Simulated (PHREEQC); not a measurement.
PHREEQC input (ion-association model, wateq4f.dat):

```
SOLUTION_SPECIES
  PO4-3 + 3H+ = H3PO4  # constants of phreeqc.dat
    -log_k 21.721
    -delta_h -10.1 kJ
SOLUTION 1
  temp 25
  units mmol/kgw
  pH 7 charge
  C(4) 10
  K 48
  P 28
END
```

Output:

```
Initial solution 1.

-----------------------------Solution composition------------------------------

	Elements           Molality       Moles

	C(4)              1.000e-02   1.000e-02
	K                 4.800e-02   4.800e-02
	P                 2.800e-02   2.800e-02

----------------------------Description of solution----------------------------

                                       pH  =   6.809      Charge balance
                                       pe  =   4.000
                        Activity of water  =   0.999
                 Ionic strength (mol/kgw)  =   5.926e-02
                       Mass of water (kg)  =   1.000e+00
                 Total alkalinity (eq/kg)  =   2.000e-02
                       Total CO2 (mol/kg)  =   1.000e-02
                       Temperature (°C)  =  25.00
                  Electrical balance (eq)  =  -9.871e-13
 Percent error, 100*(Cat-|An|)/(Cat+|An|)  =  -0.00
                               Iterations  =   6
                                  Total H  = 1.110640e+02
                                  Total O  = 5.564602e+01

----------------------------Distribution of species----------------------------

                                               Log       Log       Log    mole V
   Species          Molality    Activity  Molality  Activity     Gamma  cm³/mol

   H+              1.832e-07   1.551e-07    -6.737    -6.809    -0.072      0.00
   OH-             8.057e-08   6.444e-08    -7.094    -7.191    -0.097     (0)
   H2O             5.551e+01   9.985e-01     1.744    -0.001     0.000     18.07
C(4)          1.000e-02
   HCO3-           7.796e-03   6.385e-03    -2.108    -2.195    -0.087     (0)
   CO2             2.200e-03   2.230e-03    -2.658    -2.652     0.006     (0)
   CO3-2           4.290e-06   1.930e-06    -5.368    -5.714    -0.347     (0)
H(0)          3.361e-25
   H2              1.680e-25   1.704e-25   -24.775   -24.769     0.006     (0)
K             4.800e-02
   K+              4.753e-02   3.809e-02    -1.323    -1.419    -0.096     (0)
   KHPO4-          4.698e-04   3.848e-04    -3.328    -3.415    -0.087     (0)
O(0)          0.000e+00
   O2              0.000e+00   0.000e+00   -42.850   -42.844     0.006     (0)
P             2.800e-02
   H2PO4-          1.580e-02   1.294e-02    -1.801    -1.888    -0.087     (0)
   HPO4-2          1.173e-02   5.180e-03    -1.931    -2.286    -0.355     (0)
   KHPO4-          4.698e-04   3.848e-04    -3.328    -3.415    -0.087     (0)
   H3PO4           2.916e-07   2.956e-07    -6.535    -6.529     0.006     (0)
   PO4-3           9.461e-08   1.506e-08    -7.024    -7.822    -0.798     (0)

------------------------------Saturation indices-------------------------------

  Phase               SI** log IAP   log K(298 K,   1 atm)

  CO2(g)           -1.18     -2.65   -1.47  CO2
  H2(g)           -21.62    -24.77   -3.15  H2
  H2O(g)           -1.51     -0.00    1.51  H2O
  O2(g)           -39.95    -42.84   -2.89  O2

**For a gas, SI = log10(fugacity). Fugacity = pressure * phi / 1 atm.
  For ideal gases, phi = 1.
```

This is a speciation only: nothing precipitates in the calculation. Species that the database lacks are ignored. H3PO4, which wateq4f.dat lacks, is added to it with the constant of phreeqc.dat. Rows of some solids may be left out of the saturation table. The pe isn't typed and stays at its default of 4, so the indices of metals, sulfur and redox gases mean little.
